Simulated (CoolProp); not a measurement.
Saturated liquid density (kg/m³) of CF3OCH3 (HFE-143m): the reference equation beside estimates from Tc = 377.9 K, pc = 36.45 bar, ω = 0.289. Rackett uses Z = 0.29056 − 0.08775 ω.

The numbers come from the reference Helmholtz-energy equation of state, Akasaka 2012 in CoolProp.

```tsv
T (K)	reference	Rackett	Peng-Robinson
298.5	1091	1024	1028
304.9	1069	1003	1003
311.4	1046	981.6	976.2
317.9	1021	958.9	947.4
324.4	995.3	935.0	916.5
330.8	968.0	909.9	883.6
337.3	938.2	882.7	847.3
343.8	905.5	853.1	807.4
350.2	869.7	820.9	763.6
356.7	828.3	783.8	713.3
363.2	779.3	739.7	654.3
```

Absolute difference from the reference over all 11 rows, mean and median: Rackett 5.9 and 6.0 %, Peng-Robinson 9.6 and 8.7 %.
